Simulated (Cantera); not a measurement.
What does this Cantera script print?

```python
import numpy as np
import cantera as ct

gas_names = """
    NO2 O3
""".split()
cond_names = """
    Cr(cr) Cr(L) CrN(s)
""".split()


# ... load() reads the species with a 1 bar reference pressure and builds the phases ...
species = {s.name: s for s in load("nasa_gas.yaml", gas_names) + load("nasa_condensed.yaml", cond_names)}
# Each term lists the table entries of one substance; the one whose range holds T is used.
reactions = {
    '3 NO2(g) + 3 Cr = 3 CrN + 2 O3(g)':
        [(-3, ['NO2']), (-3, ['Cr(cr)', 'Cr(L)']), (3, ['CrN(s)']), (2, ['O3'])],
}


def pick(names, T):
    return next(species[n] for n in names if species[n].thermo.min_temp <= T <= species[n].thermo.max_temp)


results = []
for label, terms in reactions.items():
    print(label)
    print("     T/K   dH/kJ  dS/(J/K)   dG/kJ   log10 K")
    for T in [825, 975, 1125, 1275, 1425, 1575, 1725, 1875]:
        used = [(nu, pick(names, T)) for nu, names in terms]
        dH = sum(nu * s.thermo.h(T) for nu, s in used) / 1e6
        dS = sum(nu * s.thermo.s(T) for nu, s in used) / 1e3
        dG = dH - T * dS / 1e3
        logK = -dG * 1e6 / (ct.gas_constant * T * np.log(10))
        results.append((label, T, dH, dS, dG, logK, [s.name for _, s in used]))
        print(f"{T:8g} {dH:8.1f} {dS:8.1f} {dG:8.1f} {logK:8.2f}")
```

Result:

```
3 NO2(g) + 3 Cr = 3 CrN + 2 O3(g)
     T/K   dH/kJ  dS/(J/K)   dG/kJ   log10 K
     825   -154.0   -167.0    -16.2     1.03
     975   -151.0   -163.7      8.6    -0.46
    1125   -149.0   -161.7     33.0    -1.53
    1275   -148.1   -161.0     57.2    -2.34
    1425   -148.2   -161.1     81.3    -2.98
    1575   -149.0   -161.6    105.5    -3.50
    1725   -150.4   -162.5    129.8    -3.93
    1875   -152.3   -163.5    154.2    -4.30
```

Source: NASA polynomial tables (part measured, part estimated), evaluated in Cantera. Condensed species are held in their standard states even where they would react or evaporate.
